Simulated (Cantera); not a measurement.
Feed: 1 mol CHF3, 0.014 mol F2, held at 2148.15 K and 1700 Pa.

Equilibrium computed with Cantera from the NASA thermochemical tables; the gas is ideal and each condensed phase is pure. Candidate condensed phases: C, C6H6, C7H8, C8H18; 95 gas species. Gases not in the tables: C2F6 and larger saturated fluorocarbons. Equilibrium is a limit: real reactors are often held back by kinetics, nucleation or transport.

Base state: HF 0.591, CF4 0.217, CF2 0.124, F 0.0610, CF3 0.00648, CF 0.000558 (mole fractions); condensed: C(graphite).

**Question.** What changes in the equilibrium state with this change: pressure from 1700 Pa to 320 Pa?

**Answer.** 
```tsv
species	before	after
HF	0.591	0.506
CF2	0.124	0.201
F	0.0610	0.179
CF4	0.217	0.107
CF	0.000558	0.00163
H	7.14e-6	1.11e-5
CF3	0.00648	0.00578
C(graphite), mol	0.410	0.377
```
